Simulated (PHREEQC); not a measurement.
Predominance of Si at 25 °C: total Si 2e-06 mol/kgw, in an inert sodium salt; pH is set by adding NaOH or an inert acid, and the ionic strength runs from 0.10 to 0.55 mol/kgw over the map. No CO2 enters from the air. The second axis is log10 of total F in mol/kgw; Si is present as Si, under 0.21 atm of O2. Only these solids could form: Quartz.  Each point names the form that holds most of the Si.

Equilibrium calculation in PHREEQC: ion-association model, wateq4f.dat.

```
log total F | pH from 4 to 13 in steps of 0.56
    -1 | D  D  D  D  A  A  A  A  A  A  B  B  B  B  B  B  C
  -1.5 | D  D  D  A  A  A  A  A  A  A  A  B  B  B  B  B  C
    -2 | D  A  A  A  A  A  A  A  A  A  A  B  B  B  B  B  C
  -2.5 | A  A  A  A  A  A  A  A  A  A  A  B  B  B  B  B  C
    -3 | A  A  A  A  A  A  A  A  A  A  A  B  B  B  B  B  C
  -3.5 | A  A  A  A  A  A  A  A  A  A  A  B  B  B  B  B  C
    -4 | A  A  A  A  A  A  A  A  A  A  A  B  B  B  B  B  C
  -4.5 | A  A  A  A  A  A  A  A  A  A  A  B  B  B  B  B  C
    -5 | A  A  A  A  A  A  A  A  A  A  A  B  B  B  B  B  C
  -5.5 | A  A  A  A  A  A  A  A  A  A  A  B  B  B  B  B  C
    -6 | A  A  A  A  A  A  A  A  A  A  A  B  B  B  B  B  C
  -6.5 | A  A  A  A  A  A  A  A  A  A  A  B  B  B  B  B  C
    -7 | A  A  A  A  A  A  A  A  A  A  A  B  B  B  B  B  C
```

Key: A = H4SiO4 (aq), B = H3SiO4-, C = H2SiO4-2, D = SiF6-2.

Phases and species missing from the database can't appear, and slow reactions may keep a real system off this map. SiF6-2 is the database's only silicon fluoride.
